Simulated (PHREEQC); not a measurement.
Part of a PHREEQC output (ion-association model, wateq4f.dat) (species under 1e-09 mol/kgw left out):

```
Initial solution 1.

-----------------------------Solution composition------------------------------

	Elements           Molality       Moles

	Br                1.400e-02   1.400e-02
	Cl                7.060e-03   7.060e-03
	K                 6.500e-03   6.500e-03
	Ni                2.800e-04   2.800e-04

----------------------------Description of solution----------------------------

                                       pH  =   1.906      Charge balance
                                       pe  =   4.000
                        Activity of water  =   0.999
                 Ionic strength (mol/kgw)  =   2.132e-02
                       Mass of water (kg)  =   1.000e+00
                 Total alkalinity (eq/kg)  =  -1.400e-02
                       Temperature (°C)  =  25.00
                  Electrical balance (eq)  =   2.021e-12
 Percent error, 100*(Cat-|An|)/(Cat+|An|)  =   0.00
                               Iterations  =   9
                                  Total H  = 1.110264e+02
                                  Total O  = 5.550622e+01

----------------------------Distribution of species----------------------------

                                               Log       Log       Log    mole V
   Species          Molality    Activity  Molality  Activity     Gamma  cm³/mol

   H+              1.400e-02   1.242e-02    -1.854    -1.906    -0.052      0.00
   H2O             5.551e+01   9.993e-01     1.744    -0.000     0.000     18.07
Br            1.400e-02
   Br-             1.399e-02   1.214e-02    -1.854    -1.916    -0.062     (0)
   NiBr+           6.779e-06   5.881e-06    -5.169    -5.231    -0.062     (0)
Cl            7.060e-03
   Cl-             7.057e-03   6.098e-03    -2.151    -2.215    -0.063     (0)
   NiCl+           2.705e-06   2.346e-06    -5.568    -5.630    -0.062     (0)
   NiCl2           5.170e-08   5.195e-08    -7.287    -7.284     0.002     (0)
K             6.500e-03
   K+              6.500e-03   5.617e-03    -2.187    -2.251    -0.063     (0)
Ni            2.800e-04
   Ni+2            2.705e-04   1.532e-04    -3.568    -3.815    -0.247     (0)
   NiBr+           6.779e-06   5.881e-06    -5.169    -5.231    -0.062     (0)
   NiCl+           2.705e-06   2.346e-06    -5.568    -5.630    -0.062     (0)
   NiCl2           5.170e-08   5.195e-08    -7.287    -7.284     0.002     (0)

------------------------------Saturation indices-------------------------------

  Phase               SI** log IAP   log K(298 K,   1 atm)

  Bunsenite       -12.45     -0.00   12.45  NiO
  H2(g)           -11.81    -14.96   -3.15  H2
  H2O(g)           -1.51     -0.00    1.51  H2O
  Ni(OH)2         -10.80     -0.00   10.80  Ni(OH)2
  O2(g)           -59.56    -62.46   -2.89  O2

**For a gas, SI = log10(fugacity). Fugacity = pressure * phi / 1 atm.
  For ideal gases, phi = 1.
```

Task: What share of the Ni does its main species hold, and what mean charge does dissolved Ni carry?

Result: Ni+2 holds 97 % of the Ni; over all its species the charge per Ni is 1.97.

Precipitation was switched off in this run. Rows of some solids may be left out of the saturation table. The pe isn't typed and stays at its default of 4, so the indices of metals, sulfur and redox gases mean little.
